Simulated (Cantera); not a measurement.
Cantera with NASA thermochemical tables; ideal gases at 1 bar, condensed phases pure. Values are per mole of reaction as written; species without (g) are pure solids or liquids, kept so even where they would boil at 1 bar.

N(g) + 2 CrO3(g) → Cr2N + 6 O(g), with ΔH° = 1482.7 kJ and ΔS° = 346.0 J/K at 300 K.

Problem. How far is the shortcut ΔG° ≈ ΔH°(300 K) − T·ΔS°(300 K) from the full temperature-dependent value at 423, 573, 723, 873, 1023, 1173, 1323, 1473, 1623, 1773 K?

Solution. 
| T (K) | shortcut (kJ) | full (kJ) | difference (kJ) | difference in log10 K |
|---|---|---|---|---|
| 423 | 1336.4 | 1335.0 | 1.3 | -0.17 |
| 573 | 1284.5 | 1279.0 | 5.5 | -0.50 |
| 723 | 1232.6 | 1221.3 | 11.3 | -0.81 |
| 873 | 1180.7 | 1162.4 | 18.3 | -1.09 |
| 1023 | 1128.8 | 1102.6 | 26.2 | -1.34 |
| 1173 | 1076.9 | 1041.9 | 35.0 | -1.56 |
| 1323 | 1025.0 | 980.4 | 44.5 | -1.76 |
| 1473 | 973.1 | 918.3 | 54.8 | -1.94 |
| 1623 | 921.2 | 855.4 | 65.8 | -2.12 |
| 1773 | 869.3 | 791.8 | 77.5 | -2.28 |
The shortcut ignores the heat-capacity change of the reaction.
